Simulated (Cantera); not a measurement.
A freely propagating, adiabatic, planar premixed flame of 6.43 % C2H4, 19.7 % O2, 73.9 % N2, equivalence ratio 0.98, unburnt at 673 K and 7500 Torr; mixture-averaged transport, grid criteria slope 0.08 and curve 0.16, no radiation.

Model: GRI-Mech 3.0 (53 species, 325 reactions), integrated in Cantera. GRI-Mech 3.0 was tuned for natural gas; its chemistry of ethylene as a main component is partial and can be far from experiment. Burning velocities carry a grid error of a few per cent, more on coarse grids.

### Question
Predict: laminar burning velocity; thermal thickness; peak x(CH2O); peak x(C2H); peak x(CO).

### Answer
- laminar burning velocity = 204 cm/s
- thermal thickness = 0.0293 mm
- peak x(CH2O) = 0.00209
- peak x(C2H) = 6.71e-6
- peak x(CO) = 0.0787
